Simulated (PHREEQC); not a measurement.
Part of a PHREEQC output (ion-association model, wateq4f.dat) (species under 1e-09 mol/kgw left out):

```
Initial solution 1.

-----------------------------Solution composition------------------------------

	Elements           Molality       Moles

	Cl                4.800e-03   4.800e-03
	N(-3)             1.839e-03   1.839e-03
	Na                3.000e-03   3.000e-03

----------------------------Description of solution----------------------------

                                       pH  =   8.025      Charge balance
                                       pe  =   4.000
                        Activity of water  =   1.000
                 Ionic strength (mol/kgw)  =   4.800e-03
                       Mass of water (kg)  =   1.000e+00
                 Total alkalinity (eq/kg)  =   3.900e-05
                       Temperature (°C)  =  12.00
                  Electrical balance (eq)  =  -1.113e-18
 Percent error, 100*(Cat-|An|)/(Cat+|An|)  =  -0.00
                               Iterations  =   9
                                  Total H  = 1.110198e+02
                                  Total O  = 5.550622e+01

----------------------------Distribution of species----------------------------

                                               Log       Log       Log    mole V
   Species          Molality    Activity  Molality  Activity     Gamma  cm³/mol

   OH-             3.976e-07   3.693e-07    -6.401    -6.433    -0.032     (0)
   H+              1.009e-08   9.443e-09    -7.996    -8.025    -0.029      0.00
   H2O             5.551e+01   9.998e-01     1.744    -0.000     0.000     18.03
Cl            4.800e-03
   Cl-             4.800e-03   4.459e-03    -2.319    -2.351    -0.032     (0)
N(-3)         1.839e-03
   NH4+            1.800e-03   1.674e-03    -2.745    -2.776    -0.032     (0)
   NH3             3.861e-05   3.861e-05    -4.413    -4.413     0.000     (0)
Na            3.000e-03
   Na+             3.000e-03   2.791e-03    -2.523    -2.554    -0.031     (0)

------------------------------Saturation indices-------------------------------

  Phase               SI** log IAP   log K(285 K,   1 atm)

  H2(g)           -24.05    -27.14   -3.09  H2
  H2O(g)           -1.86     -0.00    1.86  H2O
  Halite           -6.46     -4.90    1.55  NaCl
  NH3(g)           -6.46     -4.41    2.04  NH3
  O2(g)           -39.70    -42.48   -2.78  O2

**For a gas, SI = log10(fugacity). Fugacity = pressure * phi / 1 atm.
  For ideal gases, phi = 1.
```

Task: What share of the N does its main species hold, and what mean charge does dissolved N carry?

Result: NH4+ holds 98 % of the N; over all its species the charge per N is 0.98.

No solid was allowed to form. Away from 25 °C the constants follow the database's enthalpies or fits; those with neither stay at their 25 °C values. Rows of some solids may be left out of the saturation table. The pe isn't typed and stays at its default of 4, so the indices of metals, sulfur and redox gases mean little. Solids whose constants lack an enthalpy keep their 25 °C log K in the table.
